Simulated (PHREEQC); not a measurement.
Solution (90 °C): 0.0027 mol H2S, 0.00064 mol NaHCO3 and 4.6e-05 mol NaAsO2 per kg of water. Closed to the air; pH follows from the charge balance.

Computed with PHREEQC (ion-association model, wateq4f.dat).

```tsv
quantity	before	after
pH	5.87	5.86
ionic strength (mol/kgw)	0.000687	0.00259
H2S (mol/kgw)	0.00212	0.00212
HS- (mol/kgw)	0.000486	0.000486
```

### Question
Which change was made?
(A) NaHCO3 replaced by NaBF4 at the same molality
(B) NaAsO2 replaced by NaHS at the same molality
(C) 0.00042 mol/kgw Na2CO3 added
(D) 0.0019 mol/kgw NaCl added
(E) 5e-05 mol/kgw RbCl added

### Answer
D, 0.0019 mol/kgw NaCl added

No solid was allowed to form. Away from 25 °C the constants follow the database's enthalpies or fits; those with neither stay at their 25 °C values.
